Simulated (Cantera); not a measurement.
An isothermal, constant-pressure homogeneous reactor starts with 1.45 % CH4, 96.9 % H2, 1.65 % O2, equivalence ratio 31, at 2400 K and 10.00 Torr.

Cantera simulation using GRI-Mech 3.0 (53 species, 325 reactions); the numbers are that mechanism's predictions, not measurements. Radical loss at walls, strong at low pressure, is not modelled.

One state of this run: x CH4 = <1e-12; x H2 = 0.845; x O2 = 3.55e-7; x HCO = 3.81e-9; x CH2O = 6.27e-11; x CH3 = 1.33e-12; x H2O2 = 6.35e-12. x: mole fraction; the columns are a selection and need not sum to one.

Which value of t (s) does it belong to?
(A) 0.451
(B) 0.0255
(C) 0.00605
(D) 1.90

D, 1.90
